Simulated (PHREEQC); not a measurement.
## Acid mine or pickling water: speciation

A made-up water analysis in mg/L, 25 °C, pH 1.91, pe 9.7: Na 69.7; K 149; Ca 46.8; Mg 38.1; Cl 250; S(6) as SO4 1590; Cu(2) 3.1.

Valence states are taken as typed.

All values are PHREEQC results (ion-association model, wateq4f.dat), not measurements.

### Question
Give the saturation index SI = log(IAP/K) of Gypsum (CaSO4:2H2O), Chalcanthite (CuSO4:5H2O), Epsomite (MgSO4:7H2O), before anything precipitates. Which could form?

### Answer
Gypsum -1.17; Chalcanthite -4.48; Epsomite -3.49. All of them are undersaturated. (pH 1.91.)

A positive SI says that a solid can form, not how fast.
